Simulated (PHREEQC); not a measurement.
Synthetic water in mg/kgw, 25 °C, pH 7.42: Na 4050; K 5.31; Ca 158; Mg 87.2; Cl 6440; S(6) as SO4 849; Alkalinity as HCO3 11.7; Br 42.6; Sr 56.3.

Cl is adjusted to close the charge balance.
Valence states are taken as typed.

Equilibrium calculation in PHREEQC: Pitzer model, pitzer.dat.

| quantity | before | after |
|---|---|---|
| CO2 (mol/kgw) | 1.23e-5 | 6.07e-6 |
| CO3-2 (mol/kgw) | 8.20e-7 | 1.62e-6 |
| MgCO3 (mol/kgw) | 1.65e-7 | 3.25e-7 |
| MgOH+ (mol/kgw) | 4.80e-8 | 9.58e-8 |
| HSO4- (mol/kgw) | 9.02e-9 | 4.52e-9 |
| SI of Celestite (SrSO4) | +0.17 | +0.17 |
| SI of Gypsum (CaSO4:2H2O) | -1.11 | -1.11 |

Q: What was changed between the two runs?
(A) pH from 7.42 to 7.72 at the same alkalinity
(B) temperature from 25 to 45 °C at the same typed pH
(C) pH from 7.42 to 7.92 at the same alkalinity
(D) Sr from 56.3 to 113 mg/kgw

A: A, pH from 7.42 to 7.72 at the same alkalinity

No solid was allowed to form. Some of these states are supersaturated (in Celestite, for instance).
